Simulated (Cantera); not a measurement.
## Adiabatic ignition

An adiabatic, constant-volume homogeneous reactor starts with C2H4 : O2 : N2 = 1 : 7.14 : 26.9 (molar parts), at 1523 K and 2200000 Pa.

Computed with Cantera and GRI-Mech 3.0 (53 species, 325 reactions). GRI-Mech 3.0 was tuned for natural gas; its chemistry of ethylene as a main component is partial and can be far from experiment. The pressure lies above the range GRI-Mech 3.0 was tuned for (to about 10 atm).

```json
[
 {"t (s)": "2.00e-6", "T (K)": "1523", "P (bar)": "22.0", "x C2H4": "0.0285", "x O2": "0.204", "x O": "1.16e-7", "x H2O": "1.30e-6", "x NO": "<1e-12", "x CH3": "1.49e-6"},
 {"t (s)": "8.05e-6", "T (K)": "2659", "P (bar)": "38.7", "x C2H4": "<1e-12", "x O2": "0.118", "x O": "0.00245", "x H2O": "0.0526", "x NO": "0.000147", "x CH3": "<1e-12"},
 {"t (s)": "3.24e-5", "T (K)": "2694", "P (bar)": "39.1", "x C2H4": "<1e-12", "x O2": "0.116", "x O": "0.00193", "x H2O": "0.0532", "x NO": "0.00135", "x CH3": "<1e-12"},
 {"t (s)": "0.000130", "T (K)": "2685", "P (bar)": "38.9", "x C2H4": "<1e-12", "x O2": "0.114", "x O": "0.00184", "x H2O": "0.0533", "x NO": "0.00550", "x CH3": "<1e-12"},
 {"t (s)": "0.000525", "T (K)": "2663", "P (bar)": "38.6", "x C2H4": "<1e-12", "x O2": "0.109", "x O": "0.00165", "x H2O": "0.0535", "x NO": "0.0147", "x CH3": "<1e-12"},
 {"t (s)": "0.00211", "T (K)": "2649", "P (bar)": "38.4", "x C2H4": "<1e-12", "x O2": "0.107", "x O": "0.00154", "x H2O": "0.0537", "x NO": "0.0204", "x CH3": "<1e-12"},
 {"t (s)": "0.00851", "T (K)": "2649", "P (bar)": "38.4", "x C2H4": "<1e-12", "x O2": "0.106", "x O": "0.00153", "x H2O": "0.0537", "x NO": "0.0206", "x CH3": "<1e-12"},
 {"t (s)": "0.0343", "T (K)": "2649", "P (bar)": "38.4", "x C2H4": "<1e-12", "x O2": "0.106", "x O": "0.00153", "x H2O": "0.0537", "x NO": "0.0206", "x CH3": "<1e-12"},
 {"t (s)": "0.138", "T (K)": "2649", "P (bar)": "38.4", "x C2H4": "<1e-12", "x O2": "0.106", "x O": "0.00153", "x H2O": "0.0537", "x NO": "0.0206", "x CH3": "<1e-12"},
 {"t (s)": "0.555", "T (K)": "2649", "P (bar)": "38.4", "x C2H4": "<1e-12", "x O2": "0.106", "x O": "0.00153", "x H2O": "0.0537", "x NO": "0.0206", "x CH3": "<1e-12"},
 {"t (s)": "2.24", "T (K)": "2649", "P (bar)": "38.4", "x C2H4": "<1e-12", "x O2": "0.106", "x O": "0.00153", "x H2O": "0.0537", "x NO": "0.0206", "x CH3": "<1e-12"},
 {"t (s)": "9.00", "T (K)": "2649", "P (bar)": "38.4", "x C2H4": "<1e-12", "x O2": "0.106", "x O": "0.00153", "x H2O": "0.0537", "x NO": "0.0206", "x CH3": "<1e-12"}
]
```
x: mole fraction; the columns are a selection and need not sum to one.

```json
{
 "time_of_steepest_temperature_rise": "4.98 µs",
 "temperature at 9.00 s": "2649 K",
 "equilibrium_temperature": "2649 K",
 "x(C2H4) at 9.00 s": "<1e-12 (gas-phase equilibrium <1e-12)",
 "x(O2) at 9.00 s": "0.106 (gas-phase equilibrium 0.106)",
 "x(O) at 9.00 s": "0.00153 (gas-phase equilibrium 0.00153)"
}
```
